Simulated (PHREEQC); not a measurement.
Predominance of Mn at 25 °C: total Mn 7e-08 mol/kgw, C(4) 0.013, in an inert sodium salt; pH is set by adding NaOH or an inert acid, and the ionic strength runs from 0.14 to 0.30 mol/kgw over the map. No CO2 enters from the air. The second axis is pe, inside the stability field of water, with full redox equilibrium; C(-4) is shut off. Solids allowed: Rhodochrosite, Pyrochroite, Pyrolusite, Manganite, Hausmannite, Bixbyite. Others were left out.  Each point names the form that holds most of the Mn.

All values are PHREEQC results (ion-association model, wateq4f.dat), not measurements.

Question: At pe = -11, how does the predominant form change with pH (grid from 12 to 13, step 1)?

Answer: MnCO3 (aq) at pH 12; Mn(OH)3- at pH 13.

Question: At pe = 5, how does the predominant form change with pH (grid from 1 to 13, step 1)?

Answer: Mn+2 at pH 1 to 7; MnCO3 (aq) at pH 8 to 9; Bixbyite (solid) at pH 10 to 11; Pyrolusite (solid) at pH 12 to 13.

Phases and species missing from the database can't appear, and slow reactions may keep a real system off this map.
